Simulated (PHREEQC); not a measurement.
Make-up at 25 °C: 10 mmol/kgw HCl, 23 mmol/kgw CuSO4 and 51 mmol/kgw Fe2(SO4)3. Closed to the air; pH follows from the charge balance.

Computed with PHREEQC (ion-association model, phreeqc.dat).

Question: Give the saturation index SI = log(IAP/K) of Hematite (Fe2O3), Goethite (FeOOH), Fe(OH)3(a) (Fe(OH)3), before anything precipitates. Which could form?

Answer: Hematite +11.38; Goethite +4.69; Fe(OH)3(a) -1.21. Supersaturated: Hematite, Goethite. (pH 2.37.)
